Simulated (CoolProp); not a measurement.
Properties of CF3OCH3 (HFE-143m) at several states (Tc = 377.9 K, pc = 3645 kPa, ω = 0.289).

Computed with CoolProp (reference Helmholtz-energy equation of state, Akasaka 2012).

```
T (K)  p (kPa)   phase        Z  cv (kJ/(kg K))  speed of sound (m/s)  Joule-Thomson coefficient (K/MPa)  expansivity (1/kK)  fugacity coefficient
-----  -------  ------  -------  --------------  --------------------  ---------------------------------  ------------------  --------------------
276.4      117     gas   0.9618               …                 154.7                              32.03               4.177                0.9629
281.1     13.2     gas   0.9960          0.7991                 160.1                              30.46               3.612                0.9960
252.1      459  liquid  0.01780          0.9266                 700.5                                  …               2.223                0.2368
268.9     7200  liquid   0.2671          0.9496                 676.4                            -0.2544               2.172               0.03664
365.2     43.9     gas   0.9949          0.9501                     …                              12.14               2.788                0.9950
351.9     7200  liquid   0.2601           1.053                     …                             0.3276                   …                0.2632
```

Some entries are withheld; supply them.


- 276.4, cv (kJ/(kg K)): 0.8084
- 252.1, Joule-Thomson coefficient (K/MPa): -0.2652
- 365.2, speed of sound (m/s): 181.0
- 351.9, speed of sound (m/s): 366.0
- 351.9, expansivity (1/kK): 4.262
